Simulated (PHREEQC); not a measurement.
Part of a PHREEQC output (ion-association model, phreeqc.dat) (species under 1e-09 mol/kgw left out):

```
Initial solution 1.

-----------------------------Solution composition------------------------------

	Elements           Molality       Moles

	Al                4.861e-04   4.861e-04
	B                 2.936e-04   2.936e-04
	Ca                1.916e-03   1.916e-03
	Cl                3.812e-03   3.812e-03
	Cu(2)             1.717e-05   1.717e-05
	Fe(3)             3.926e-06   3.926e-06
	K                 3.943e-03   3.943e-03
	Li                6.074e-06   6.074e-06
	Mg                1.573e-03   1.573e-03
	Na                3.932e-03   3.932e-03
	S(6)              6.472e-03   6.472e-03

----------------------------Description of solution----------------------------

                                       pH  =   3.580
                                       pe  =  10.800
    Specific Conductance (µS/cm,  70°C)  = 3524
                        Density (g/cm³)  =   0.97873
                               Volume (L)  =   1.02291
                        Activity of water  =   1.000
                 Ionic strength (mol/kgw)  =   2.012e-02
                       Mass of water (kg)  =   1.000e+00
                 Total alkalinity (eq/kg)  =  -4.868e-04
                       Temperature (°C)  =  70.00
                  Electrical balance (eq)  =   8.650e-05
 Percent error, 100*(Cat-|An|)/(Cat+|An|)  =   0.33
                               Iterations  =   8
                                  Total H  = 1.110139e+02
                                  Total O  = 5.553303e+01

----------------------------Distribution of species----------------------------

                                               Log       Log       Log    mole V
   Species          Molality    Activity  Molality  Activity     Gamma  cm³/mol

   H+              2.988e-04   2.630e-04    -3.525    -3.580    -0.055      0.00
   H2O             5.551e+01   9.996e-01     1.744    -0.000     0.000     18.43
Al            4.861e-04
   AlSO4+          3.483e-04   2.998e-04    -3.458    -3.523    -0.065     (0)
   Al+3            7.337e-05   2.328e-05    -4.135    -4.633    -0.498    -44.98
   Al(SO4)2-       3.239e-05   2.788e-05    -4.490    -4.555    -0.065     (0)
   AlOH+2          2.286e-05   1.280e-05    -4.641    -4.893    -0.252    -29.31
   Al(OH)2+        9.038e-06   7.818e-06    -5.044    -5.107    -0.063     (0)
   Al(OH)3         4.980e-08   5.003e-08    -7.303    -7.301     0.002     (0)
   AlHSO4+2        2.391e-08   1.302e-08    -7.622    -7.885    -0.264     (0)
   Al(OH)4-        1.234e-09   1.062e-09    -8.909    -8.974    -0.065     (0)
B             2.936e-04
   H3BO3           2.936e-04   2.949e-04    -3.532    -3.530     0.002     41.43
   H2BO3-          1.533e-09   1.317e-09    -8.814    -8.880    -0.066     (0)
Ca            1.916e-03
   Ca+2            1.444e-03   8.075e-04    -2.841    -3.093    -0.252    -18.12
   CaSO4           4.700e-04   4.722e-04    -3.328    -3.326     0.002      8.53
   CaHSO4+         2.191e-06   1.883e-06    -5.659    -5.725    -0.066     (0)
Cl            3.812e-03
   Cl-             3.812e-03   3.266e-03    -2.419    -2.486    -0.067     17.92
   CuCl+           4.801e-07   4.120e-07    -6.319    -6.385    -0.066     -6.27
   FeCl+2          1.147e-09   6.369e-10    -8.940    -9.196    -0.256     (0)
   CuCl2           1.098e-09   1.103e-09    -8.960    -8.958     0.002     62.72
Cu(2)         1.717e-05
   Cu+2            1.218e-05   6.909e-06    -4.914    -5.161    -0.246    -27.39
   CuSO4           4.512e-06   4.533e-06    -5.346    -5.344     0.002     16.49
   CuCl+           4.801e-07   4.120e-07    -6.319    -6.385    -0.066     -6.27
   CuCl2           1.098e-09   1.103e-09    -8.960    -8.958     0.002     62.72
Fe(3)         3.926e-06
   Fe(OH)2+        2.939e-06   2.542e-06    -5.532    -5.595    -0.063     (0)
   FeOH+2          8.260e-07   4.585e-07    -6.083    -6.339    -0.256     (0)
   FeSO4+          1.384e-07   1.195e-07    -6.859    -6.923    -0.064     (0)
   Fe(SO4)2-       8.694e-09   7.469e-09    -8.061    -8.127    -0.066     (0)
   Fe(OH)3         6.810e-09   6.842e-09    -8.167    -8.165     0.002     (0)
   Fe+3            5.892e-09   1.870e-09    -8.230    -8.728    -0.498     (0)
   FeCl+2          1.147e-09   6.369e-10    -8.940    -9.196    -0.256     (0)
K             3.943e-03
   K+              3.814e-03   3.265e-03    -2.419    -2.486    -0.068      9.97
   KSO4-           1.287e-04   1.113e-04    -3.891    -3.953    -0.063     34.26
Li            6.074e-06
   Li+             6.009e-06   5.215e-06    -5.221    -5.283    -0.062     -2.26
   LiSO4-          6.469e-08   5.584e-08    -7.189    -7.253    -0.064     (0)
Mg            1.573e-03
   Mg+2            8.334e-04   4.721e-04    -3.079    -3.326    -0.247    -23.16
   MgSO4           7.397e-04   7.431e-04    -3.131    -3.129     0.002      6.87
Na            3.932e-03
   Na+             3.872e-03   3.336e-03    -2.412    -2.477    -0.065      0.08
   NaSO4-          6.075e-05   5.255e-05    -4.216    -4.279    -0.063     11.43
S(6)          6.472e-03
   SO4-2           4.427e-03   2.453e-03    -2.354    -2.610    -0.256     16.26
   MgSO4           7.397e-04   7.431e-04    -3.131    -3.129     0.002      6.87
   CaSO4           4.700e-04   4.722e-04    -3.328    -3.326     0.002      8.53
   AlSO4+          3.483e-04   2.998e-04    -3.458    -3.523    -0.065     (0)
   HSO4-           2.257e-04   1.939e-04    -3.646    -3.712    -0.066     41.53
   KSO4-           1.287e-04   1.113e-04    -3.891    -3.953    -0.063     34.26
   NaSO4-          6.075e-05   5.255e-05    -4.216    -4.279    -0.063     11.43
   Al(SO4)2-       3.239e-05   2.788e-05    -4.490    -4.555    -0.065     (0)
   CuSO4           4.512e-06   4.533e-06    -5.346    -5.344     0.002     16.49
   CaHSO4+         2.191e-06   1.883e-06    -5.659    -5.725    -0.066     (0)
   FeSO4+          1.384e-07   1.195e-07    -6.859    -6.923    -0.064     (0)
   LiSO4-          6.469e-08   5.584e-08    -7.189    -7.253    -0.064     (0)
   AlHSO4+2        2.391e-08   1.302e-08    -7.622    -7.885    -0.264     (0)
   Fe(SO4)2-       8.694e-09   7.469e-09    -8.061    -8.127    -0.066     (0)

------------------------------Saturation indices-------------------------------

  Phase               SI** log IAP   log K(343 K,   1 atm)

  Al(OH)3(a)       -2.15      6.11    8.25  Al(OH)3
  Alunite           6.10     -0.13   -6.23  KAl3(SO4)2(OH)6
  Fe(OH)3(a)       -2.88      2.01    4.89  Fe(OH)3
  Gibbsite          0.19      6.11    5.92  Al(OH)3
  Goethite          4.40      2.01   -2.39  FeOOH
  Gypsum           -1.01     -5.70   -4.69  CaSO4:2H2O
  H2(g)           -28.94    -32.08   -3.14  H2
  H2O(g)           -0.52     -0.00    0.51  H2O
  Halite           -6.56     -4.96    1.60  NaCl
  Hematite         11.00      4.02   -6.97  Fe2O3
  Jarosite-K       -0.20    -12.41  -12.22  KFe3(SO4)2(OH)6
  O2(g)           -12.51    -15.60   -3.09  O2
  Sylvite          -6.07     -4.97    1.10  KCl

**For a gas, SI = log10(fugacity). Fugacity = pressure * phi / 1 atm.
  For ideal gases, phi = 1.
```

Q: What share of the S does its main species hold, and what mean charge does dissolved S carry?

A: SO4-2 holds 68 % of the S; over all its species the charge per S is -1.38.

Precipitation was switched off in this run. Examples of supersaturated solids here: Hematite (slow to form), Goethite (slow to form). Others may be too. Away from 25 °C the constants follow the database's enthalpies or fits; those with neither stay at their 25 °C values. Rows of some solids may be left out of the saturation table. Solids whose constants lack an enthalpy keep their 25 °C log K in the table.
